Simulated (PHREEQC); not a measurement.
A solution holds 0.044 mol/kgw NaH2PO4 and 0.00061 mol/kgw NaF, at 90 °C. It is in equilibrium with CO2 at log p = -3.5 (atm). Otherwise closed; pH follows from the charge balance.

Equilibrium calculation in PHREEQC: ion-association model, wateq4f.dat.

Precipitation was switched off in this run.

### Question
Order these F species by the share of F that they hold, largest first: NaF, F-, HF.

### Answer
F- (90 %), HF (9.0 %), NaF (1.5 %)

The pH is 4.64 and the ionic strength 0.0449 mol/kgw. H3PO4, which wateq4f.dat lacks, is added to it with the constant of phreeqc.dat. At this temperature some constants are extrapolated from 25 °C, and those without enthalpy data are left unchanged.
